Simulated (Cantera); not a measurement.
# Reactions in the system C-Cu-F-H

Cantera with NASA thermochemical tables; ideal gases at 1 bar, condensed phases pure. Values are per mole of reaction as written; species without (g) are pure solids or liquids, kept so even where they would boil at 1 bar.

CuF2(g) + 2 CHF3(g) = 2 HF(g) + 2 CF3(g) + Cu

```
T (K)  ΔH° (kJ)  ΔS° (J/K)  ΔG° (kJ)  log10 K
-----  --------  ---------  --------  -------
1373      191.6      155.2     -21.5     0.82
1423      191.8      155.3     -29.2     1.07
1473      191.9      155.4     -37.0     1.31
1523      192.0      155.5     -44.8     1.54
1573      192.1      155.6     -52.6     1.75
1623      192.2      155.6     -60.3     1.94
1673      192.3      155.7     -68.1     2.13
1723      192.3      155.7     -75.9     2.30
```
